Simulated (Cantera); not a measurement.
Input: 1 mol SiO₂, 2.9 mol CO, 1.1 mol H₂, a varied amount of CH₄, equilibrated at 0.0100 bar.

Method: chemical equilibrium by Gibbs-energy minimisation in Cantera with the NASA 1993 tables (ideal gas, pure condensed phases). Candidate condensed phases: C, C₆H₆, C₇H₈, C₈H₁₈, H₂O, Si, SiC, SiO₂; 123 gas species. Mutual solubility and eutectic melting of coexisting phases are not modelled. The tables hold silica as quartz up to 1696 K and as liquid above; real silica turns to tridymite and cristobalite and melts near 1996 K. Kinetics and transport are ignored.

Stable condensed phases, one row left out:

```
T in K \ n(CH₄) in mol
         0.43 0.59 0.81  1.1  1.6  2.1    3
   1498     A    A    A    A    A    A    B
   1398     C    C    C    C    C    D    D
   1348     C    C    C    C    C    C    C
   1298     C    C    C    C    C    C    C
   1248     C    C    C    C    C    C    C
   1198     C    C    C    C    C    C    C
   1148     C    C    C    C    C    C    C
   1098     C    C    C    C    C    C    C
   1048     C    C    C    C    C    C    C
    998     C    C    C    C    C    C    C
```

A: SiC + SiO₂; B: C + SiC; C: C + SiO₂; D: C + SiC + SiO₂.

Problem. Give the row for 1448 K.

Solution. 0.43: SiC + SiO₂; 0.59: SiC + SiO₂; 0.81: SiC + SiO₂; 1.1: SiC + SiO₂; 1.6: SiC + SiO₂; 2.1: SiC + SiO₂; 3: C + SiC.
